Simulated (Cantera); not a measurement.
Cantera with NASA thermochemical tables; ideal gases at 1 bar, condensed phases pure. Values are per mole of reaction as written; species without (g) are pure solids or liquids, kept so even where they would boil at 1 bar.

N(g) + HgO = Hg(g) + NO(g), with ΔH° = -229.3 kJ and ΔS° = 162.0 J/K at 300 K.

Question: How far is the shortcut ΔG° ≈ ΔH°(300 K) − T·ΔS°(300 K) from the full temperature-dependent value at 498, 548, 598, 648, 698, 748, 798, 848, 898, 948 K?

Answer: 
| T (K) | shortcut (kJ) | full (kJ) | difference (kJ) | difference in log10 K |
|---|---|---|---|---|
| 498 | -310.0 | -309.1 | -0.9 | 0.10 |
| 548 | -318.1 | -316.7 | -1.4 | 0.13 |
| 598 | -326.2 | -324.2 | -2.0 | 0.18 |
| 648 | -334.3 | -331.6 | -2.7 | 0.22 |
| 698 | -342.4 | -338.9 | -3.5 | 0.26 |
| 748 | -350.5 | -346.1 | -4.4 | 0.31 |
| 798 | -358.6 | -353.2 | -5.3 | 0.35 |
| 848 | -366.7 | -360.3 | -6.4 | 0.39 |
| 898 | -374.8 | -367.3 | -7.5 | 0.44 |
| 948 | -382.9 | -374.2 | -8.7 | 0.48 |
The shortcut ignores the heat-capacity change of the reaction.
